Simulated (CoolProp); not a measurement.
A single-stage vapour-compression cycle with CHF3 (R23): evaporating at 198.15 K (dew point), condensing at 259.15 K (bubble point), superheat 2 K, subcooling 8 K, compressor efficiency 0.8, no pressure losses. Each further row changes one setting.

Values from CoolProp's reference Helmholtz-energy equation of state, Penoncello 2003.

| case | cooling COP | pressure ratio | discharge temperature (K) | refrigerating effect (kJ/kg) | volumetric capacity (kJ/m³) |
|---|---|---|---|---|---|
| as stated | 1.94 | 11.2 | 334.2 | 164 | 1090 |
| evaporating temperature 203.15 K | 2.23 | 8.65 | 325.1 | 166 | 1400 |
| condensing temperature 254.15 K | 2.19 | 9.63 | 324.7 | 171 | 1130 |
| subcooling 13 K | 2.03 | 11.2 | 334.2 | 171 | 1140 |
| superheat 12 K | 1.92 | 11.2 | 347.8 | 171 | 1070 |
| compressor efficiency 0.7 | 1.70 | 11.2 | 347.9 | 164 | 1090 |
